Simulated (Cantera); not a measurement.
Feed: 1 mol SiF₄, a varied amount of CH₄, 15 mol H₂, at 24000 Pa.

Method: chemical equilibrium by Gibbs-energy minimisation in Cantera with the NASA 1993 tables (ideal gas, pure condensed phases). Candidate condensed phases: C, C₆H₆, C₇H₈, C₈H₁₈, Si, SiC; 113 gas species. The tables' values for SiF₂, SiF₃ are old estimates. Kinetics and transport are ignored.

Problem. What condenses at these points (T in K, n(CH₄) in mol): (2323, 0.081); (1723, 0.75); (2123, 0.25); (1723, 1.3); (2423, 1.8); (2123, 1.1)?

Solution. 
```tsv
T (K)	n(CH₄) in mol	condensed phases	Si condensed (%)
2323	0.081	gas only	0.0
1723	0.75	C + SiC	1.6
2123	0.25	C	0.0
1723	1.3	C + SiC	2.0
2423	1.8	C	0.0
2123	1.1	C	0.0
```
